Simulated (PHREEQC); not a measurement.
PHREEQC input (ion-association model, phreeqc.dat):

```
SOLUTION 1
  temp 25
  units mol/kgw
  pH 7 charge
  F 0.190692
  Na 9.2e-05
  Si 0.0051
  N(-3) 0.0102
END
```

Output:

```
Initial solution 1.

-----------------------------Solution composition------------------------------

	Elements           Molality       Moles

	F                 1.907e-01   1.907e-01
	N(-3)             1.020e-02   1.020e-02
	Na                9.200e-05   9.200e-05
	Si                5.100e-03   5.100e-03

----------------------------Description of solution----------------------------

                                       pH  =   1.912      Charge balance
                                       pe  =   4.000
    Specific Conductance (µS/cm,  25°C)  = 5507
                        Density (g/cm³)  =   0.99889
                               Volume (L)  =   1.00523
                        Activity of water  =   0.997
                 Ionic strength (mol/kgw)  =   2.939e-02
                       Mass of water (kg)  =   1.000e+00
                 Total alkalinity (eq/kg)  =  -1.804e-01
                       Temperature (°C)  =  25.00
                  Electrical balance (eq)  =  -1.622e-12
 Percent error, 100*(Cat-|An|)/(Cat+|An|)  =  -0.00
                               Iterations  =  19
                                  Total H  = 1.112132e+02
                                  Total O  = 5.550622e+01

----------------------------Distribution of species----------------------------

                                               Log       Log       Log    mole V
   Species          Molality    Activity  Molality  Activity     Gamma  cm³/mol

   H+              1.400e-02   1.225e-02    -1.854    -1.912    -0.058      0.00
   OH-             9.744e-13   8.236e-13   -12.011   -12.084    -0.073     -3.94
   H2O             5.551e+01   9.969e-01     1.744    -0.001     0.000     18.07
F             1.907e-01
   HF              1.410e-01   1.420e-01    -0.851    -0.848     0.003     12.50
   F-              9.145e-03   7.729e-03    -2.039    -2.112    -0.073     -1.18
   SiF6-2          5.100e-03   2.721e-03    -2.292    -2.565    -0.273     43.10
   HF2-            4.949e-03   4.211e-03    -2.305    -2.376    -0.070     22.19
   NaF             3.457e-07   3.480e-07    -6.461    -6.458     0.003      7.26
H(0)          2.111e-15
   H2              1.055e-15   1.063e-15   -14.977   -14.974     0.003     28.61
N(-3)         1.020e-02
   NH4+            1.020e-02   8.550e-03    -1.991    -2.068    -0.077     18.08
   NH3             3.950e-10   3.977e-10    -9.403    -9.400     0.003     24.42
Na            9.200e-05
   Na+             9.165e-05   7.825e-05    -4.038    -4.107    -0.069     -1.28
   NaF             3.457e-07   3.480e-07    -6.461    -6.458     0.003      7.26
   NaOH            6.401e-27   6.444e-27   -26.194   -26.191     0.003     (0)
O(0)          0.000e+00
   O2              0.000e+00   0.000e+00   -62.438   -62.435     0.003     30.40
Si            5.100e-03
   SiF6-2          5.100e-03   2.721e-03    -2.292    -2.565    -0.273     43.10
   H4SiO4          3.671e-13   3.696e-13   -12.435   -12.432     0.003     52.08
   H3SiO4-         5.243e-21   4.449e-21   -20.280   -20.352    -0.071     28.11
   H2SiO4-2        4.581e-32   2.470e-32   -31.339   -31.607    -0.268     (0)

------------------------------Saturation indices-------------------------------

  Phase               SI** log IAP   log K(298 K,   1 atm)

  Chalcedony       -8.88    -12.43   -3.55  SiO2
  H2(g)           -11.87    -14.97   -3.10  H2
  H2O(g)           -1.50     -0.00    1.50  H2O
  NH3(g)          -11.20     -9.40    1.80  NH3
  O2(g)           -59.54    -62.44   -2.89  O2
  Quartz           -8.45    -12.43   -3.98  SiO2
  SiO2(a)          -9.72    -12.43   -2.71  SiO2

**For a gas, SI = log10(fugacity). Fugacity = pressure * phi / 1 atm.
  For ideal gases, phi = 1.
```

Precipitation was switched off in this run. Species that the database lacks are ignored. SiF6-2 is the database's only silicon fluoride. Rows of some solids may be left out of the saturation table. The pe isn't typed and stays at its default of 4, so the indices of metals, sulfur and redox gases mean little. The printed conductance leaves out ions that have no diffusion coefficient in the database.
